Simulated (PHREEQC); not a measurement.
PHREEQC input (ion-association model, wateq4f.dat):

```
SOLUTION_MASTER_SPECIES
  An  An-  0  An  62.0  # stands for a non-complexing anion
SOLUTION_SPECIES
  An- = An-
    -log_k 0
    -gamma 3.0 0
PHASES
  Fix_H+
    H+ = H+
    -log_k 0
SOLUTION 1
  temp 25
  units mmol/kgw
  pH 7 charge
  Cl 0.44
  Cd 0.22
  Na 300
  An 300
END
SELECTED_OUTPUT 1
  -reset false
  -pH true
  -pe true
  -ionic_strength true
  -water true
  -totals Cd Cl Na
  -molalities Hfo_wOH Hfo_wOH2+ Hfo_wO- Hfo_sOH Hfo_sOH2+ Hfo_sO- Hfo_sOCd+ Hfo_wOCd+
  -saturation_indices Cd(OH)2 CdOHCl Halite
USER_PUNCH 1
  -headings sigma psi
  10 PUNCH EDL("sigma", "Hfo"), EDL("psi", "Hfo")
PRINT
  -reset false
USE solution 1
SURFACE 1
  Hfo_wOH 0.00359551 600 1.6
  Hfo_sOH 8.98876e-05
EQUILIBRIUM_PHASES 1
  Fix_H+ -4 HAn 10
    -force_equality true
  O2(g) -0.68 10
END
# ... the last block is repeated for the other 16 points of pH, with NaOH or the acid as the point needs
```

Selected output (columns that matter, 12 of 17 rows; pH added in front):

```
pH	mu	Cd	Cl	Na	m_Hfo_wOH	m_Hfo_wOH2+	m_Hfo_wO-	m_Hfo_sOH	m_Hfo_sOH2+	si_Cd(OH)2	si_CdOHCl	si_Halite	sigma	psi
4	0.30252	0.00021992	0.00044	0.3	0.00020687	0.0033884	2.8933e-07	5.167e-06	8.4633e-05	-9.8603	-7.2521	-5.7713	0.34906	0.12279
4.5	0.30228	0.00021926	0.00044	0.3	0.00049964	0.003094	1.8484e-06	1.239e-05	7.6724e-05	-8.8616	-6.7533	-5.7712	0.31859	0.1182
5.5	0.30162	0.00019041	0.00044	0.3	0.0015062	0.0020635	2.5185e-05	2.5563e-05	3.5021e-05	-6.9227	-5.8141	-5.7708	0.21133	0.097801
6	0.30122	0.00014982	0.00044	0.3	0.0019995	0.0015321	5.978e-05	1.3282e-05	1.0177e-05	-6.0268	-5.4176	-5.7702	0.15602	0.083152
7	0.30052	5.6198e-05	0.00044	0.3	0.0025713	0.00074544	0.00020318	1.2498e-06	3.6233e-07	-4.4527	-4.8424	-5.769	0.070996	0.048965
7.5	0.30025	1.2931e-05	0.00044	0.30002	0.0026524	0.00050702	0.00031787	8.3017e-07	1.5869e-07	-4.0911	-4.9802	-5.7685	0.039832	0.030087
8.5	0.30051	2.9172e-07	0.00044	0.30059	0.0025978	0.0002511	0.00061573	7.3609e-07	7.1147e-08	-3.7422	-5.6312	-5.7676	-0.014577	-0.011549
9	0.30067	4.4135e-08	0.00043999	0.30088	0.0024723	0.00017042	0.00082166	6.9922e-07	4.8198e-08	-3.573	-5.9621	-5.7672	-0.04337	-0.032442
10	0.30117	1.8053e-09	0.00043999	0.30176	0.0019425	5.91e-05	0.0014627	5.4921e-07	1.6709e-08	-3.113	-6.5022	-5.766	-0.11901	-0.070586
10.5	0.30173	8.7309e-10	0.00043998	0.30257	0.0015148	2.7348e-05	0.0019221	4.2828e-07	7.7321e-09	-2.7783	-6.6676	-5.765	-0.1684	-0.086757
11.5	0.30643	4.021e-09	0.00043998	0.30777	0.0005557	2.4343e-06	0.0029061	1.5712e-07	6.8826e-10	-1.7279	-6.6179	-5.7587	-0.26984	-0.10953
12	0.31672	2.5579e-08	0.00043997	0.31822	0.000236	3.9528e-07	0.0032278	6.6735e-08	1.1178e-10	-0.9388	-6.3302	-5.7466	-0.3024	-0.11441
```
